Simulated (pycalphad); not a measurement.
An equivalent pycalphad script:

```python
from pycalphad import Database, equilibrium, calculate, variables as v
import numpy as np
db = Database('COST507.tdb')
comps = ['AL', 'N', 'VA']
phases = ['ALN', 'FCC_A1', 'GAS', 'LIQUID']
eq = equilibrium(db, comps, phases, {v.X('N'): 0.103, v.T: np.arange(1850, 499, -25), v.P: 101325, v.N: 1}, output=['HM', 'SM'])
```

Source of the numbers: pycalphad with the COST 507 light-alloy database (1999); pressure 1 atm. The database dates from 1999; later assessments differ in places, in temperatures and in the compounds included. Amounts are mole fractions of atoms. Diffusion is slow at the low end, where real alloys seldom reach equilibrium.

Results at three of the temperatures:

```
T = 1575.00 K, P = 101325 Pa, N = 1 mol of atoms
G = -112790 J/mol, H = 12373 J/mol, S = 79.47 J/(mol K)  (SER reference)
chemical potentials (J/mol): Al -89480, N -315794
phase             fraction      x(Al)       x(N)
LIQUID              0.7953     0.9992   0.000792
ALN                 0.2047     0.5000     0.5000
```

```
T = 1400.00 K, P = 101325 Pa, N = 1 mol of atoms
G = -99190 J/mol, H = 7059 J/mol, S = 75.89 J/(mol K)  (SER reference)
chemical potentials (J/mol): Al -74389, N -315174
phase             fraction      x(Al)       x(N)
LIQUID              0.7950     0.9994    0.00064
ALN                 0.2050     0.5000     0.5000
```

```
T = 1300.00 K, P = 101325 Pa, N = 1 mol of atoms
G = -91712 J/mol, H = 4026 J/mol, S = 73.64 J/(mol K)  (SER reference)
chemical potentials (J/mol): Al -66073, N -314995
phase             fraction      x(Al)       x(N)
LIQUID              0.7949     0.9994   0.000553
ALN                 0.2051     0.5000     0.5000
```

Changes of the phase set, refined by bisection:

```tsv
T (K)	phases above	phases below
933.3	ALN + liquid	ALN + fcc
```

Database names, with the compositions (at.%) that they take in these runs: ALN: Al 50 N 50.
